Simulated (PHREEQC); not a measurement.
PHREEQC input (ion-association model, wateq4f.dat):

```
SOLUTION 1
  temp 25
  units mol/kgw
  pH 7 charge
  S(6) 0.27
  Zn 0.27
  Cl 0.00588
  Ca 0.0027
  Na 0.00019
END
```

Output (species under 1e-08 mol/kgw left out):

```
Initial solution 1.

-----------------------------Solution composition------------------------------

	Elements           Molality       Moles

	Ca                2.700e-03   2.700e-03
	Cl                5.880e-03   5.880e-03
	Na                1.900e-04   1.900e-04
	S(6)              2.700e-01   2.700e-01
	Zn                2.700e-01   2.700e-01

----------------------------Description of solution----------------------------

                                       pH  =   4.087      Charge balance
                                       pe  =   4.000
                        Activity of water  =   0.994
                 Ionic strength (mol/kgw)  =   4.970e-01
                       Mass of water (kg)  =   1.000e+00
                 Total alkalinity (eq/kg)  =  -2.900e-04
                       Temperature (°C)  =  25.00
                  Electrical balance (eq)  =  -1.098e-12
 Percent error, 100*(Cat-|An|)/(Cat+|An|)  =  -0.00
                               Iterations  =   8
                                  Total H  = 1.110127e+02
                                  Total O  = 5.658622e+01

----------------------------Distribution of species----------------------------

                                               Log       Log       Log    mole V
   Species          Molality    Activity  Molality  Activity     Gamma  cm³/mol

   H+              1.069e-04   8.177e-05    -3.971    -4.087    -0.117      0.00
   H2O             5.551e+01   9.940e-01     1.744    -0.003     0.000     18.07
Ca            2.700e-03
   Ca+2            1.578e-03   4.108e-04    -2.802    -3.386    -0.584     (0)
   CaSO4           1.121e-03   1.257e-03    -2.950    -2.901     0.050     (0)
   CaHSO4+         8.213e-07   6.021e-07    -6.086    -6.220    -0.135     (0)
Cl            5.880e-03
   Cl-             5.433e-03   3.498e-03    -2.265    -2.456    -0.191     (0)
   ZnCl+           4.455e-04   2.899e-04    -3.351    -3.538    -0.187     (0)
   ZnCl2           9.471e-07   1.062e-06    -6.024    -5.974     0.050     (0)
   ZnOHCl          3.867e-08   4.336e-08    -7.413    -7.363     0.050     (0)
Na            1.900e-04
   Na+             1.761e-04   1.249e-04    -3.754    -3.904    -0.149     (0)
   NaSO4-          1.386e-05   9.596e-06    -4.858    -5.018    -0.160     (0)
S(6)          2.700e-01
   ZnSO4           9.870e-02   1.107e-01    -1.006    -0.956     0.050     (0)
   SO4-2           7.448e-02   1.533e-02    -1.128    -1.814    -0.686     (0)
   Zn(SO4)2-2      4.775e-02   1.379e-02    -1.321    -1.860    -0.539     (0)
   CaSO4           1.121e-03   1.257e-03    -2.950    -2.901     0.050     (0)
   HSO4-           1.828e-04   1.219e-04    -3.738    -3.914    -0.176     (0)
   NaSO4-          1.386e-05   9.596e-06    -4.858    -5.018    -0.160     (0)
   CaHSO4+         8.213e-07   6.021e-07    -6.086    -6.220    -0.135     (0)
Zn            2.700e-01
   Zn+2            1.231e-01   3.079e-02    -0.910    -1.512    -0.602     (0)
   ZnSO4           9.870e-02   1.107e-01    -1.006    -0.956     0.050     (0)
   Zn(SO4)2-2      4.775e-02   1.379e-02    -1.321    -1.860    -0.539     (0)
   ZnCl+           4.455e-04   2.899e-04    -3.351    -3.538    -0.187     (0)
   ZnCl2           9.471e-07   1.062e-06    -6.024    -5.974     0.050     (0)
   ZnOH+           5.598e-07   4.104e-07    -6.252    -6.387    -0.135     (0)
   ZnOHCl          3.867e-08   4.336e-08    -7.413    -7.363     0.050     (0)

------------------------------Saturation indices-------------------------------

  Phase               SI** log IAP   log K(298 K,   1 atm)

  Bianchite        -1.58     -3.34   -1.76  ZnSO4:6H2O
  Goslarite        -1.38     -3.34   -1.96  ZnSO4:7H2O
  Gypsum           -0.63     -5.21   -4.58  CaSO4:2H2O
  H2(g)           -16.17    -19.32   -3.15  H2
  H2O(g)           -1.51     -0.00    1.51  H2O
  Halite           -7.94     -6.36    1.58  NaCl
  Mirabilite       -8.53     -9.65   -1.11  Na2SO4:10H2O
  O2(g)           -50.84    -53.74   -2.89  O2
  Portlandite     -18.02      4.78   22.80  Ca(OH)2
  Thenardite       -9.44     -9.62   -0.18  Na2SO4
  Zincite(c)       -4.48      6.66   11.14  ZnO
  Zincosite        -6.34     -3.33    3.01  ZnSO4
  Zn(OH)2-a        -5.79      6.66   12.45  Zn(OH)2
  Zn(OH)2-b        -5.09      6.66   11.75  Zn(OH)2
  Zn(OH)2-c        -5.54      6.66   12.20  Zn(OH)2
  Zn(OH)2-e        -4.84      6.66   11.50  Zn(OH)2
  Zn(OH)2-g        -5.05      6.66   11.71  Zn(OH)2
  Zn2(OH)2SO4      -4.17      3.33    7.50  Zn2(OH)2SO4
  Zn2(OH)3Cl       -8.42      6.78   15.20  Zn2(OH)3Cl
  Zn3O(SO4)2      -19.01      0.01   19.02  ZnO:2ZnSO4
  Zn4(OH)6SO4     -11.75     16.65   28.40  Zn4(OH)6SO4
  Zn5(OH)8Cl2     -18.29     20.21   38.50  Zn5(OH)8Cl2
  ZnCl2           -13.45     -6.42    7.03  ZnCl2
  ZnMetal         -35.27     -9.51   25.76  Zn
  ZnO(a)           -4.65      6.66   11.31  ZnO
  ZnSO4:H2O        -2.76     -3.33   -0.57  ZnSO4:H2O

**For a gas, SI = log10(fugacity). Fugacity = pressure * phi / 1 atm.
  For ideal gases, phi = 1.
```

This is a speciation only: nothing precipitates in the calculation. Rows of some solids may be left out of the saturation table. The pe isn't typed and stays at its default of 4, so the indices of metals, sulfur and redox gases mean little.
